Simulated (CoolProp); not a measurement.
The fluid at 298.15 K and 3.98 MPa flows at 0.41 m/s in a round tube of 50 mm bore and 1.5 µm roughness, fully developed (64/Re and Nu = 3.66 if laminar; Colebrook and Gnielinski if turbulent). The same conditions are run with several fluids, on thermodynamics alone (safety and materials aside).

The numbers come from the reference Helmholtz-energy equation of state of each fluid (R404A: Lemmon 2003; C3F8 (R218): Lemmon 2006; R1234yf: Lemmon 2022; R227EA: Lemmon 2016; sulfur hexafluoride: Guder 2009) in CoolProp. Blends and air are pseudo-pure fits.

Task: Rank R404A, C3F8 (R218), R1234yf, R227EA, sulfur hexafluoride by Reynolds number, highest first.

Result: sulfur hexafluoride (219000), R404A (160000), C3F8 (R218) (147000), R1234yf (144000), R227EA (111000)

```json
[
 {"fluid": "R404A", "Darcy friction factor": "0.0165", "pressure drop (Pa/m)": "29.8", "heat-transfer coefficient (W/(m² K))": "837", "mass flow (kg/h)": "3110"},
 {"fluid": "C3F8 (R218)", "Darcy friction factor": "0.0168", "pressure drop (Pa/m)": "38.7", "heat-transfer coefficient (W/(m² K))": "659", "mass flow (kg/h)": "3970"},
 {"fluid": "R1234yf", "Darcy friction factor": "0.0169", "pressure drop (Pa/m)": "31.6", "heat-transfer coefficient (W/(m² K))": "765", "mass flow (kg/h)": "3230"},
 {"fluid": "R227EA", "Darcy friction factor": "0.0178", "pressure drop (Pa/m)": "42.2", "heat-transfer coefficient (W/(m² K))": "695", "mass flow (kg/h)": "4100"},
 {"fluid": "sulfur hexafluoride", "Darcy friction factor": "0.0156", "pressure drop (Pa/m)": "36.8", "heat-transfer coefficient (W/(m² K))": "848", "mass flow (kg/h)": "4060"}
]
```

Transport values come from each fluid's own correlations; those of C3F8 (R218), R1234yf, R227EA are estimates that may be off by 10 % or more.
